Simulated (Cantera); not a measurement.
Cantera with NASA thermochemical tables; ideal gases at 1 bar, condensed phases pure. Values are per mole of reaction as written; species without (g) are pure solids or liquids, kept so even where they would boil at 1 bar. ZrN: taken at fixed stoichiometry.

Q: Between 300 and 1450 K, where is each reaction favourable under standard conditions?
- Zr + 2 N2O(g) = ZrO2(g) + 2 N2(g)
- ZrN + ZrO2(g) = NO2(g) + 2 Zr
- ZrN + 2 NO(g) = ZrO2 + 3 N(g)

A: 
- Zr + 2 N2O(g) = ZrO2(g) + 2 N2(g): ΔG° is -503 kJ at 300 K and -697 kJ at 1450 K; it stays negative (K > 1). ΔH° is -470 kJ and ΔS° 156 J/K at 1450 K.
- ZrN + ZrO2(g) = NO2(g) + 2 Zr: ΔG° is 684 kJ at 300 K and 676 kJ at 1450 K; it stays positive (K < 1). ΔH° is 695 kJ and ΔS° 14 J/K at 1450 K.
- ZrN + 2 NO(g) = ZrO2 + 3 N(g): ΔG° is 488 kJ at 300 K and 408 kJ at 1450 K; it stays positive (K < 1). ΔH° is 525 kJ and ΔS° 81 J/K at 1450 K.
